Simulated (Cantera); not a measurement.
A Cantera script and what it prints.

```python
import numpy as np
import cantera as ct

gas_names = """
    C CCL CCL2 CCL3 CCL4 CH CHCL CHCL3 CH2 CH2CL2 CH3 CH3CL CH4 C2 C2CL2 C2CL4 C2CL6 C2H C2HCL
    C2H2,acetylene C2H2,vinylidene C2H3,vinyl C2H4 C2H5 C2H6 C3 C3H3,propargyl C3H4,allene C3H4,propyne
    C3H4,cyclo- C3H5,allyl C3H6,propylene C3H6,cyclo- C3H7,n-propyl C3H7,i-propyl C3H8 C4 C4H2
    C4H4,1,3-cyclo- C4H6,butadiene C4H6,2-butyne C4H6,cyclo- C4H8,1-butene C4H8,cis2-buten
    C4H8,tr2-butene C4H8,isobutene C4H8,cyclo- C4H9,n-butyl C4H9,i-butyl C4H9,s-butyl C4H9,t-butyl
    C4H10,isobutane C4H10,n-butane C5 C5H6,1,3cyclo- C5H8,cyclo- C5H10,1-pentene C5H10,cyclo-
    C5H11,pentyl C5H11,t-pentyl C5H12,n-pentane C5H12,i-pentane CH3C(CH3)2CH3 C6H2 C6H5,phenyl C6H6
    C6H10,cyclo- C6H12,1-hexene C6H12,cyclo- C6H13,n-hexyl C7H7,benzyl C7H8 C7H14,1-heptene
    C7H15,n-heptyl C7H16,n-heptane C8H8,styrene C8H10,ethylbenz C8H16,1-octene C8H17,n-octyl
    C8H18,isooctane C8H18,n-octane C9H19,n-nonyl C10H8,naphthale C10H21,n-decyl C12H9,o-bipheny
    C12H10,bipheny CL CL2 H HCL H2 Si SiC SiC2 SiC4H12 SiCL SiCL2 SiCL3 SiCL4 SiH SiHCL3 SiH2 SiH2CL2
    SiH3 SiH3CL SiH4 Si2 Si2C Si3
""".split()
cond_names = """
    C(gr) C6H6(L) C7H8(L) C8H18(L),n-octa Si(cr) Si(L) SiC(b)
""".split()


def load(file, names, dense=False):
    # The tables refer to 1 bar. Condensed volumes are neglected.
    table = {s.name: s for s in ct.Species.list_from_file(file)}
    out = []
    for n in names:
        d = dict(table[n].input_data)
        d["thermo"] = dict(d["thermo"], **{"reference-pressure": 1e5})
        if dense:
            d["equation-of-state"] = {"model": "constant-volume", "density": "1e6 g/cm^3"}
        out.append(ct.Species.from_dict(d))
    return out


gas = ct.Solution(thermo="ideal-gas", species=load("nasa_gas.yaml", gas_names))
cond = {s.name: ct.Solution(thermo="fixed-stoichiometry", species=[s], name=s.name)
        for s in load("nasa_condensed.yaml", cond_names, dense=True)}
atoms = {
    'SiHCl3': {'Si': 1, 'H': 1, 'CL': 3},
    'C2H4': {'C': 2, 'H': 4},
    'H2': {'H': 2},
}
top_T = {'C(gr)': 4500, 'SiC(b)': 3050}  # K; cautious upper limits of use, not melting points


def equilibrate(T, P, feed):
    n = {}
    for name, mol in feed.items():
        for a, k in atoms[name].items():
            n[a] = n.get(a, 0.0) + k * mol
    gas.TPX = T, P, n
    mass = sum(n.values()) * gas.mean_molecular_weight
    gas.equilibrate("TP")
    valid = [c for c in cond.values() if c.min_temp <= T <= top_T.get(c.name, c.max_temp)]
    mix = ct.Mixture([(gas, mass / gas.mean_molecular_weight)] + [(c, 0.0) for c in valid])
    mix.T, mix.P = T, P
    mix.equilibrate("TP", solver="vcs", rtol=1e-11, max_steps=5000)
    return mix


results = []
feed = {'SiHCl3': 1, 'C2H4': 0.22, 'H2': 5.4}  # mol
P = 13000  # Pa
for T in [1448, 1498, 1548, 1598, 1648, 1698, 1748, 1798, 1848, 1898, 1948, 1998]:
    mix = equilibrate(T, P, feed)
    results.append((T, P, feed, dict(zip(mix.species_names, mix.species_moles))))

top = {s: max(r[3][s] / sum(r[3][g] for g in gas_names) for r in results) for s in gas_names}
cols = sorted((s for s in top if top[s] > 0.001), key=lambda s: -top[s])[:7]
seen = [c for c in cond_names if any(r[3].get(c, 0) > 1e-12 for r in results)]
print("log10 of partial pressures in bar; condensed amounts in mol")
print(f"{'T/K':>10s}" + "".join(f"{s[:9]:>10s}" for s in cols + seen))
for T, P, feed, n in results:
    ng = sum(n[g] for g in gas_names)
    print(f"{T:10.4g}" + "".join(f"{np.log10(max(n[s] / ng * P / 1e5, 1e-99)):10.3f}" for s in cols)
          + "".join(f"{n.get(c, 0):10.4g}" for c in seen))
```

It prints:

```
log10 of partial pressures in bar; condensed amounts in mol
       T/K        H2       HCL     SiCL2     SiCL4     SiCL3    SiHCL3         H    SiC(b)
      1448    -1.025    -1.583    -2.261    -2.743    -2.785    -3.253    -5.548      0.44
      1498    -1.032    -1.558    -2.189    -2.964    -2.828    -3.426    -5.281      0.44
      1548    -1.037    -1.541    -2.140    -3.205    -2.896    -3.614    -5.030      0.44
      1598    -1.040    -1.530    -2.108    -3.455    -2.978    -3.808    -4.794      0.44
      1648    -1.043    -1.523    -2.088    -3.705    -3.068    -4.002    -4.572      0.44
      1698    -1.044    -1.519    -2.073    -3.950    -3.160    -4.192    -4.362      0.44
      1748    -1.045    -1.516    -2.064    -4.187    -3.251    -4.375    -4.164      0.44
      1798    -1.046    -1.514    -2.057    -4.415    -3.341    -4.550    -3.976      0.44
      1848    -1.047    -1.512    -2.053    -4.633    -3.427    -4.718    -3.799    0.4399
      1898    -1.048    -1.511    -2.049    -4.841    -3.511    -4.878    -3.631    0.4399
      1948    -1.048    -1.511    -2.048    -5.039    -3.591    -5.032    -3.471    0.4398
      1998    -1.049    -1.511    -2.047    -5.229    -3.669    -5.178    -3.319    0.4397
```

Method: chemical equilibrium by Gibbs-energy minimisation in Cantera with the NASA 1993 tables (ideal gas, pure condensed phases). The tables' values for SiCl3, SiCl are old estimates; treat these amounts as uncertain. Gases not in the tables: Si2H6 and higher silanes.
